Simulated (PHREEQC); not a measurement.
## Hard or scaling water (model solution)

Dissolve 11 mmol/kgw CaSO4, 0.069 mmol/kgw NaF, 1.6 mmol/kgw H4SiO4 and 2.7 mmol/kgw HF at 70 °C. It is in equilibrium with CO2 at log p = -3.4 (atm). Otherwise closed; pH follows from the charge balance.

The numbers come from PHREEQC with the ion-association model, wateq4f.dat.

**Question.** Give the saturation index SI = log(IAP/K) of Fluorite (CaF2), Quartz (SiO2), SiO2(a) (SiO2), Chalcedony (SiO2), before anything precipitates. Which could form?

**Answer.** Fluorite +1.75; Quartz +0.61; SiO2(a) -0.40; Chalcedony +0.30. Supersaturated: Fluorite, Quartz, Chalcedony. (pH 3.33.)

At this temperature some constants are extrapolated from 25 °C, and those without enthalpy data are left unchanged. SiF6-2 is the database's only silicon fluoride.
